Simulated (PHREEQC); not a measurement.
NaOH is added in steps, without added water, to 1 kg of water holding 0.01 mol HF, 0.0016 mol NH4HF2, 0.00064 mol H2SiF6 and 0.0029 mol H3PO4, at 35 °C. Oxygen is held at 0.21 atm. CO2 from the air is kept out. The run lets Quartz precipitate or redissolve, and no other solid.

Base run: PHREEQC, ion-association model, phreeqc.dat. Each further column changes one thing. The table gives pH.

| NaOH added (mol) | base | NH4HF2 replaced by NH4F at the same molality | temperature from 35 to 90 °C | H2SiF6 from 0.00064 to 0.00128 mol/kgw | no solid may form |
|---|---|---|---|---|---|
| 0 | 2.47 | 2.49 | 2.68 | 2.38 | 2.47 |
| 0.0039 | 2.79 | ___ | 3.11 | 2.67 | 2.79 |
| 0.00585 | 2.97 | ___ | 3.33 | 2.85 | 2.97 |
| 0.00975 | 3.37 | 3.50 | 3.76 | 3.22 | 3.37 |
| 0.01365 | 3.96 | 4.32 | 4.19 | 3.71 | 3.96 |
| 0.0156 | 4.47 | 4.63 | ___ | 4.12 | 4.47 |
| 0.0195 | 6.81 | 7.96 | 6.62 | 4.63 | 6.81 |
| 0.0234 | 10.05 | ___ | 8.93 | 6.83 | 9.99 |
| 0.02535 | 10.84 | 11.10 | ___ | 8.46 | 10.84 |
| 0.02925 | 11.31 | 11.42 | 10.07 | 10.69 | 11.31 |
| 0.03315 | 11.54 | 11.61 | 10.29 | 11.26 | 11.54 |
| 0.0351 | 11.62 | 11.68 | 10.37 | ___ | 11.62 |
| 0.039 | 11.74 | 11.79 | 10.49 | 11.59 | 11.74 |

Q: Fill in the missing entries.

A: 
- 0.0039, NH4HF2 replaced by NH4F at the same molality: 2.83
- 0.00585, NH4HF2 replaced by NH4F at the same molality: 3.03
- 0.0156, temperature from 35 to 90 °C: 4.45
- 0.0234, NH4HF2 replaced by NH4F at the same molality: 10.75
- 0.02535, temperature from 35 to 90 °C: 9.62
- 0.0351, H2SiF6 from 0.00064 to 0.00128 mol/kgw: 11.40

SiF6-2 is the database's only silicon fluoride. Away from 25 °C the constants follow the database's enthalpies or fits; those with neither stay at their 25 °C values. In at least one series the solution becomes supersaturated in solids that the run did not let form, among them Quartz.
